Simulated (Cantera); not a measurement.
## Equilibrium for silicon etching in halogen gases: Si + HBr + N2

Input: 1 mol Si, 2.6 mol HBr, 0.44 mol N2, equilibrated at 0.00170 bar.

These are equilibrium values from Cantera (NASA tables, ideal gas, pure condensed phases), not measurements of a reactor. Candidate condensed phases: Br2, Si, Si3N4; 28 gas species. N2 is the only nitrogen source here; it is nearly inert below about 1500 K, so the nitride shown seldom forms there in practice. The tables' values for SiBr3, SiBr are old estimates; treat these amounts as uncertain. The numbers say what is thermodynamically allowed, not how fast it happens.

From 427 °C to 1252 °C the condensed part is Si3N4(s). From 1327 °C to 1402 °C the condensed part is Si(s). The main Si-bearing gas is SiBr4 at 427 °C and SiBr2 at 1402 °C. The share of Si in condensed phases is highest at 727 °C (65.3 %) and lowest at 1327 °C (4.7 %).

```
T (°C)  log p HBr  log p H2  log p SiBr2  log p SiBr4  log p N2  log p Br  log p SiBr3  n Si3N4(s)  n Si(s)
------  ---------  --------  -----------  -----------  --------  --------  -----------  ----------  -------
427         -3.05     -3.27       -12.59        -3.57     -5.18    -10.21       -10.00       0.216        0
502         -3.04     -3.28       -10.56        -3.58     -5.27     -9.12        -8.75       0.216        0
577         -3.04     -3.28        -8.90        -3.58     -5.34     -8.22        -7.73       0.217        0
652         -3.04     -3.28        -7.51        -3.58     -5.40     -7.46        -6.88       0.217        0
727         -3.04     -3.28        -6.33        -3.59     -5.43     -6.81        -6.15       0.218        0
802         -3.04     -3.29        -5.34        -3.60     -5.42     -6.25        -5.55       0.217        0
877         -3.02     -3.31        -4.56        -3.65     -5.24     -5.75        -5.09       0.216        0
952         -3.01     -3.36        -4.03        -3.81     -4.79     -5.28        -4.81       0.209        0
1027        -3.02     -3.41        -3.69        -4.12     -4.31     -4.90        -4.72       0.183        0
1102        -3.10     -3.39        -3.48        -4.68     -3.98     -4.64        -4.82       0.136        0
1177        -3.21     -3.34        -3.37        -5.40     -3.80     -4.48        -5.06      0.0863        0
1252        -3.36     -3.28        -3.31        -6.15     -3.70     -4.38        -5.35      0.0428        0
1327        -3.48     -3.26        -3.28        -6.84     -3.62     -4.27        -5.63           0   0.0467
1402        -3.51     -3.26        -3.30        -7.29     -3.62     -4.07        -5.82           0   0.0631
```
log p: log10 of the partial pressure in bar; n: condensed amount in mol.
